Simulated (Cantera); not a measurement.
Standard-state values (1 bar) from the NASA 1993 polynomials, evaluated with Cantera. Values are per mole of reaction as written; species without (g) are pure solids or liquids, kept so even where they would boil at 1 bar. VO: taken at fixed stoichiometry.

2 VO + H2O2(g) = V2O4 + H2(g)

```csv
T (K),ΔH° (kJ),ΔS° (J/K),ΔG° (kJ),log10 K
548,[?],[?],[?],[?]
698,-411.4,-37.4,-385.3,28.83
848,-409.5,-34.8,-379.9,23.40
998,-408.1,-33.3,-374.8,19.62
1148,[?],[?],[?],[?]
1298,-406.7,-32.1,-365.0,14.69
1448,-406.7,-32.1,-360.2,12.99
```

### Question
What belongs in the gaps?

### Answer

- 548, ΔH° (kJ): -413.9
- 548, ΔS° (J/K): -41.4
- 548, ΔG° (kJ): -391.2
- 548, log10 K: 37.29
- 1148, ΔH° (kJ): -407.2
- 1148, ΔS° (J/K): -32.5
- 1148, ΔG° (kJ): -369.9
- 1148, log10 K: 16.83
